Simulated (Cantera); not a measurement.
Standard-state values (1 bar) from the NASA 1993 polynomials, evaluated with Cantera. Values are per mole of reaction as written; species without (g) are pure solids or liquids, kept so even where they would boil at 1 bar.

Question: Between 300 and 1173 K, where is each reaction favourable under standard conditions?
- H2O(g) + Li ⇌ H(g) + LiOH
- H2(g) + 2 Li2O ⇌ H2O2(g) + 4 Li(g)

Answer: 
- H2O(g) + Li ⇌ H(g) + LiOH: ΔG° is -7 kJ at 300 K and 23 kJ at 1173 K; it changes sign between 300 and 998 K. ΔH° is 18 kJ and ΔS° -4 J/K at 1173 K.
- H2(g) + 2 Li2O ⇌ H2O2(g) + 4 Li(g): ΔG° is 1523 kJ at 300 K and 1038 kJ at 1173 K; it stays positive (K < 1). ΔH° is 1659 kJ and ΔS° 529 J/K at 1173 K.
